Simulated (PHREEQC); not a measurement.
Consider water at 20 °C with 0.14 mol HF, 0.00042 mol (CH3)4NF, 0.011 mol (NH4)2SiF6 and 0.0032 mol H3PO4 per kg of water. It is in equilibrium with CO2 at log p = -2 (atm). Otherwise closed; pH follows from the charge balance.

All values are PHREEQC results (ion-association model, wateq4f.dat), not measurements.

Precipitation was switched off in this run.

### Question
Order these F species by the share of F that they hold, largest first: F-, HF2-, SiF6-2, H2F2, HF.

### Answer
HF (41 %), SiF6-2 (32 %), H2F2 (21 %), F- (3.8 %), HF2- (2.3 %)

The pH is 2.01 and the ionic strength 0.0447 mol/kgw. Species that the database lacks are ignored. (CH3)4N+ isn't in the database: it is added as a free cation with an ion size of 4 Å. wateq4f.dat counts part of the HF as a dimer, H2F2, which phreeqc.dat doesn't know; its constant is uncertain. H3PO4, which wateq4f.dat lacks, is added to it with the constant of phreeqc.dat. SiF6-2 is the database's only silicon fluoride.
